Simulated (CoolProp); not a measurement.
Vapour-liquid equilibrium of R125 (1) + CF3OCH3 (HFE-143m) (2) at 294 K; x and y are mole fractions of (1).

Values from CoolProp's multi-fluid Helmholtz-energy mixture model, Lemmon 2005 and Akasaka 2012; pair parameters Bell 2016.

**Question.** Give the bubble pressure and the first vapour's composition at x = 0.05, 0.5, 0.95. Is there an azeotrope?

**Answer.** x = 0.05: 5.380 bar, y = 0.095; x = 0.5: 8.435 bar, y = 0.669; x = 0.95: 11.92 bar, y = 0.974. No azeotrope shows between x = 0.05 and 0.95.

Pair parameters are fitted to limited data, so mixtures are less certain than the pure fluids.
